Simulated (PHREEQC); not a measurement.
PHREEQC input (Pitzer model, pitzer.dat):

```
SOLUTION 1
  temp 25
  units mol/kgw
  pH 7 charge
  Cl 5.4
  Mg 1.4
  Ba 1.3
END
```

Output:

```
Initial solution 1.

-----------------------------Solution composition------------------------------

	Elements           Molality       Moles

	Ba                1.300e+00   1.300e+00
	Cl                5.400e+00   5.400e+00
	Mg                1.400e+00   1.400e+00

----------------------------Description of solution----------------------------

                                       pH  =   5.290      Charge balance
                                       pe  =   4.000
    Specific Conductance (µS/cm,  25°C)  = 132709
                        Density (g/cm³)  =   1.29545
                               Volume (L)  =   1.08379
                        Activity of water  =   0.842
                 Ionic strength (mol/kgw)  =   8.100e+00
                       Mass of water (kg)  =   1.000e+00
                 Total alkalinity (eq/kg)  =  -3.733e-16
                       Temperature (°C)  =  25.00
                  Electrical balance (eq)  =   1.096e-11
 Percent error, 100*(Cat-|An|)/(Cat+|An|)  =   0.00
                               Iterations  =  12
                         Gamma iterations  =   5
                      Osmotic coefficient  =   1.17801
                         Density of water  =   0.99704
                                  Total H  = 1.110124e+02
                                  Total O  = 5.550622e+01

----------------------------Distribution of species----------------------------

                                                    MacInnes  MacInnes
                                MacInnes       Log       Log       Log    mole V
   Species          Molality    Activity  Molality  Activity     Gamma  cm³/mol

   H+              1.605e-06   5.128e-06    -5.794    -5.290     0.504      0.00
   OH-             1.791e-08   1.662e-09    -7.747    -8.779    -1.032      7.38
   H2O             5.551e+01   8.421e-01     1.744    -0.075     0.000     18.07
Ba            1.300e+00
   Ba+2            1.300e+00   3.633e-01     0.114    -0.440    -0.554     -4.30
Cl            5.400e+00
   Cl-             5.400e+00   3.591e+00     0.732     0.555    -0.177     20.38
Mg            1.400e+00
   Mg+2            1.400e+00   2.395e+00     0.146     0.379     0.233    -16.87
   MgOH+           1.587e-06   6.105e-07    -5.799    -6.214    -0.415     (0)

------------------------------Saturation indices-------------------------------

  Phase               SI** log IAP   log K(298 K,   1 atm)

  Bischofite       -3.55      1.04    4.59  MgCl2:6H2O
  Brucite          -6.30    -17.18  -10.88  Mg(OH)2
  H2O(g)           -1.58     -0.07    1.50  H2O
  MgCl2_2H2O      -13.22      1.34   14.56  MgCl2:2H2O
  MgCl2_4H2O       -5.79      1.19    6.98  MgCl2:4H2O

**For a gas, SI = log10(fugacity). Fugacity = pressure * phi / 1 atm.
  For ideal gases, phi = 1.
```

This is a speciation only: nothing precipitates in the calculation. Complexes and solids missing from the database can't appear. Rows of some solids may be left out of the saturation table. The pe isn't typed and stays at its default of 4, so the indices of metals, sulfur and redox gases mean little.
